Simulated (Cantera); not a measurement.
Feed: 1 mol Si, 1.7 mol H₂O, 3.3 mol H₂.

These are equilibrium values from Cantera (NASA tables, ideal gas, pure condensed phases), not measurements of a reactor. Candidate condensed phases: H₂O, Si, SiO₂; 18 gas species. Mutual solubility and eutectic melting of coexisting phases are not modelled. The tables hold silica as quartz up to 1696 K and as liquid above; real silica turns to tridymite and cristobalite and melts near 1996 K. Gases not in the tables: Si(OH)₄. Kinetics and transport are ignored.

Stable condensed phases, one row left out:

```
T in K \ P in Pa
              10      35     120     440    1600    5500   19000   68000  240000  850000 3000000
   1625        A       A       A       A       A       A       B       B       B       B       B
   1550        A       A       A       A       A       B       B       B       B       B       B
   1400        A       A       A       B       B       B       B       B       B       B       B
   1325        A       B       B       B       B       B       B       B       B       B       B
   1250        B       B       B       B       B       B       B       B       B       B       B
   1175        B       B       B       B       B       B       B       B       B       B       B
   1100        B       B       B       B       B       B       B       B       B       B       B
   1025        B       B       B       B       B       B       B       B       B       B       B
    950        B       B       B       B       B       B       B       B       B       B       B
    875        B       B       B       B       B       B       B       B       B       B       B
    800        B       B       B       B       B       B       B       B       B       B       B
    725        B       B       B       B       B       B       B       B       B       B       B
```

A: SiO₂; B: Si + SiO₂.

Task: Give the row for 1475 K.

Result: 10: SiO₂; 35: SiO₂; 120: SiO₂; 440: SiO₂; 1600: Si + SiO₂; 5500: Si + SiO₂; 19000: Si + SiO₂; 68000: Si + SiO₂; 240000: Si + SiO₂; 850000: Si + SiO₂; 3000000: Si + SiO₂.
